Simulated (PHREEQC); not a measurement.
Part of a PHREEQC output (ion-association model, phreeqc.dat) (species under 1e-09 mol/kgw left out):

```
Initial solution 1.

-----------------------------Solution composition------------------------------

	Elements           Molality       Moles

	N(-3)             9.200e-01   9.200e-01
	Si                1.800e-05   1.800e-05

----------------------------Description of solution----------------------------

                                       pH  =  10.757      Charge balance
                                       pe  =   4.000
    Specific Conductance (µS/cm,  55°C)  = 2035
                        Density (g/cm³)  =   0.97919
                               Volume (L)  =   1.03734
                        Activity of water  =   0.984
                 Ionic strength (mol/kgw)  =   4.470e-03
                       Mass of water (kg)  =   1.000e+00
                 Total alkalinity (eq/kg)  =   9.200e-01
                       Temperature (°C)  =  55.00
                  Electrical balance (eq)  =  -8.431e-16
 Percent error, 100*(Cat-|An|)/(Cat+|An|)  =  -0.00
                               Iterations  =  10
                                  Total H  = 1.137814e+02
                                  Total O  = 5.551074e+01

----------------------------Distribution of species----------------------------

                                               Log       Log       Log    mole V
   Species          Molality    Activity  Molality  Activity     Gamma  cm³/mol

   OH-             4.452e-03   4.122e-03    -2.351    -2.385    -0.033     -3.81
   H2O             5.551e+01   9.843e-01     1.744    -0.007     0.000     18.28
N(-3)         9.200e-01
   NH3             9.155e-01   9.165e-01    -0.038    -0.038     0.000     24.85
   NH4+            4.470e-03   4.131e-03    -2.350    -2.384    -0.034     18.31
Si            1.800e-05
   H3SiO4-         1.681e-05   1.557e-05    -4.775    -4.808    -0.033     28.08
   H4SiO4          7.748e-07   7.756e-07    -6.111    -6.110     0.000     50.28
   H2SiO4-2        4.188e-07   3.112e-07    -6.378    -6.507    -0.129     (0)

------------------------------Saturation indices-------------------------------

  Phase               SI** log IAP   log K(328 K,   1 atm)

  Chalcedony       -2.86     -6.10   -3.23  SiO2
  H2(g)           -29.64    -32.78   -3.14  H2
  H2O(g)           -0.82     -0.01    0.81  H2O
  NH3(g)           -1.28     -0.04    1.24  NH3
  O2(g)           -14.98    -18.03   -3.05  O2
  Quartz           -2.52     -6.10   -3.58  SiO2
  SiO2(a)          -3.61     -6.10   -2.49  SiO2

**For a gas, SI = log10(fugacity). Fugacity = pressure * phi / 1 atm.
  For ideal gases, phi = 1.
```

**Question.** What share of the Si does its main species hold, and what mean charge does dissolved Si carry?

**Answer.** H3SiO4- holds 93 % of the Si; over all its species the charge per Si is -0.98.

This is a speciation only: nothing precipitates in the calculation. Complexes and solids missing from the database can't appear. Constants without temperature data keep their 25 °C values here. Rows of some solids may be left out of the saturation table. The pe isn't typed and stays at its default of 4, so the indices of metals, sulfur and redox gases mean little. Solids whose constants lack an enthalpy keep their 25 °C log K in the table.
